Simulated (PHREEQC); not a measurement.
PHREEQC input (ion-association model, phreeqc.dat):

```
SOLUTION 1
  temp 20
  units mmol/kgw
  pH 7 charge
  N(5) 4.1
  Cl 0.204
  Al 0.068
END
```

Output (species under 1e-10 mol/kgw left out):

```
Initial solution 1.

-----------------------------Solution composition------------------------------

	Elements           Molality       Moles

	Al                6.800e-05   6.800e-05
	Cl                2.040e-04   2.040e-04
	N(5)              4.100e-03   4.100e-03

----------------------------Description of solution----------------------------

                                       pH  =   2.416      Charge balance
                                       pe  =   4.000
    Specific Conductance (µS/cm,  20°C)  = 1483
                        Density (g/cm³)  =   0.99835
                               Volume (L)  =   1.00192
                        Activity of water  =   1.000
                 Ionic strength (mol/kgw)  =   4.508e-03
                       Mass of water (kg)  =   1.000e+00
                 Total alkalinity (eq/kg)  =  -4.100e-03
                       Temperature (°C)  =  20.00
                  Electrical balance (eq)  =   2.573e-14
 Percent error, 100*(Cat-|An|)/(Cat+|An|)  =   0.00
                               Iterations  =  12
                                  Total H  = 1.110165e+02
                                  Total O  = 5.551852e+01

----------------------------Distribution of species----------------------------

                                               Log       Log       Log    mole V
   Species          Molality    Activity  Molality  Activity     Gamma  cm³/mol

   H+              4.100e-03   3.841e-03    -2.387    -2.416    -0.028      0.00
   H2O             5.551e+01   9.999e-01     1.744    -0.000     0.000     18.05
Al            6.800e-05
   Al+3            6.791e-05   3.774e-05    -4.168    -4.423    -0.255    -41.72
   AlOH+2          9.290e-08   7.025e-08    -7.032    -7.153    -0.121    -27.47
Cl            2.040e-04
   Cl-             2.040e-04   1.898e-04    -3.690    -3.722    -0.031     17.94
N(5)          4.100e-03
   NO3-            4.100e-03   3.810e-03    -2.387    -2.419    -0.032     29.01

------------------------------Saturation indices-------------------------------

  Phase               SI** log IAP   log K(293 K,   1 atm)

  Al(OH)3(a)       -8.31      2.82   11.13  Al(OH)3
  Gibbsite         -5.57      2.82    8.40  Al(OH)3
  H2(g)           -12.87    -15.96   -3.09  H2
  H2O(g)           -1.63     -0.00    1.63  H2O
  O2(g)           -59.25    -62.10   -2.85  O2

**For a gas, SI = log10(fugacity). Fugacity = pressure * phi / 1 atm.
  For ideal gases, phi = 1.
```

This is a speciation only: nothing precipitates in the calculation. Rows of some solids may be left out of the saturation table. The pe isn't typed and stays at its default of 4, so the indices of metals, sulfur and redox gases mean little.
